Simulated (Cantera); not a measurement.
Cantera run:

```python
import numpy as np
import cantera as ct

gas_names = """
    H2O2 H2O NbO2
""".split()
cond_names = """
    NbO(s) NbO(L)
""".split()


# ... load() reads the species with a 1 bar reference pressure and builds the phases ...
species = {s.name: s for s in load("nasa_gas.yaml", gas_names) + load("nasa_condensed.yaml", cond_names)}
# Each term lists the table entries of one substance; the one whose range holds T is used.
reactions = {
    'H2O2(g) + NbO = H2O(g) + NbO2(g)':
        [(-1, ['H2O2']), (-1, ['NbO(s)', 'NbO(L)']), (1, ['H2O']), (1, ['NbO2'])],
}


def pick(names, T):
    return next(species[n] for n in names if species[n].thermo.min_temp <= T <= species[n].thermo.max_temp)


results = []
for label, terms in reactions.items():
    print(label)
    print("     T/K   dH/kJ  dS/(J/K)   dG/kJ   log10 K")
    for T in [1000, 1100, 1200, 1300, 1400, 1500, 1600, 1700]:
        used = [(nu, pick(names, T)) for nu, names in terms]
        dH = sum(nu * s.thermo.h(T) for nu, s in used) / 1e6
        dS = sum(nu * s.thermo.s(T) for nu, s in used) / 1e3
        dG = dH - T * dS / 1e3
        logK = -dG * 1e6 / (ct.gas_constant * T * np.log(10))
        results.append((label, T, dH, dS, dG, logK, [s.name for _, s in used]))
        print(f"{T:8g} {dH:8.1f} {dS:8.1f} {dG:8.1f} {logK:8.2f}")
```

Output:

```
H2O2(g) + NbO = H2O(g) + NbO2(g)
     T/K   dH/kJ  dS/(J/K)   dG/kJ   log10 K
    1000    105.4    167.5    -62.0     3.24
    1100    103.7    165.8    -78.7     3.74
    1200    101.9    164.2    -95.2     4.14
    1300    100.0    162.7   -111.5     4.48
    1400     98.0    161.2   -127.7     4.77
    1500     95.9    159.8   -143.8     5.01
    1600     93.8    158.4   -159.7     5.21
    1700     91.5    157.1   -175.5     5.39
```

Source: NASA polynomial tables (part measured, part estimated), evaluated in Cantera. NbO: taken at fixed stoichiometry. Condensed species are held in their standard states even where they would react or evaporate.
